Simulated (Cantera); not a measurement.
## Stirred combustor or abatement burner

A perfectly stirred reactor is fed with C2H4 : O2 : N2 = 1 : 1.76 : 6.64 (molar parts), at 150000 Pa; it is adiabatic with a 400 K inlet, and is followed from long to short residence time, starting on the burning branch (τ in s: 0.23, 0.072, 0.023, 0.0072, 0.0023, 0.00072, 0.00023, 7.2e-05, 2.3e-05).

Cantera simulation using GRI-Mech 3.0 (53 species, 325 reactions); the numbers are that mechanism's predictions, not measurements. GRI-Mech 3.0 was tuned for natural gas; its chemistry of ethylene as a main component is partial and can be far from experiment.

```json
[
 {"τ (s)": "0.23", "T (K)": "2133", "x C2H4": "1.88e-6", "x O2": "2.25e-5", "x H2O": "0.105", "x HCO": "9.77e-8", "x NO": "0.000115", "x HCN": "1.12e-5", "x C2H6": "6.64e-10"},
 {"τ (s)": "0.072", "T (K)": "2130", "x C2H4": "4.85e-6", "x O2": "5.55e-5", "x H2O": "0.105", "x HCO": "1.48e-7", "x NO": "0.000159", "x HCN": "3.06e-5", "x C2H6": "2.86e-9"},
 {"τ (s)": "0.023", "T (K)": "2125", "x C2H4": "1.17e-5", "x O2": "0.000130", "x H2O": "0.105", "x HCO": "2.65e-7", "x NO": "0.000194", "x HCN": "7.22e-5", "x C2H6": "9.48e-9"},
 {"τ (s)": "0.0072", "T (K)": "2118", "x C2H4": "2.79e-5", "x O2": "0.000301", "x H2O": "0.106", "x HCO": "5.63e-7", "x NO": "0.000213", "x HCN": "0.000152", "x C2H6": "2.56e-8"},
 {"τ (s)": "0.0023", "T (K)": "2106", "x C2H4": "6.66e-5", "x O2": "0.000690", "x H2O": "0.107", "x HCO": "1.30e-6", "x NO": "0.000212", "x HCN": "0.000271", "x C2H6": "6.21e-8"},
 {"τ (s)": "0.00072", "T (K)": "2087", "x C2H4": "0.000173", "x O2": "0.00168", "x H2O": "0.108", "x HCO": "3.23e-6", "x NO": "0.000185", "x HCN": "0.000378", "x C2H6": "1.63e-7"},
 {"τ (s)": "0.00023", "T (K)": "2050", "x C2H4": "0.000487", "x O2": "0.00425", "x H2O": "0.110", "x HCO": "8.40e-6", "x NO": "0.000132", "x HCN": "0.000345", "x C2H6": "4.88e-7"},
 {"τ (s)": "7.2e-5", "T (K)": "1948", "x C2H4": "0.00183", "x O2": "0.0128", "x H2O": "0.109", "x HCO": "2.56e-5", "x NO": "5.74e-5", "x HCN": "0.000159", "x C2H6": "2.58e-6"},
 {"τ (s)": "2.3e-5", "T (K)": "400", "x C2H4": "0.106", "x O2": "0.187", "x H2O": "<1e-12", "x HCO": "<1e-12", "x NO": "<1e-12", "x HCN": "<1e-12", "x C2H6": "<1e-12"}
]
```
x: mole fraction; the columns are a selection and need not sum to one.
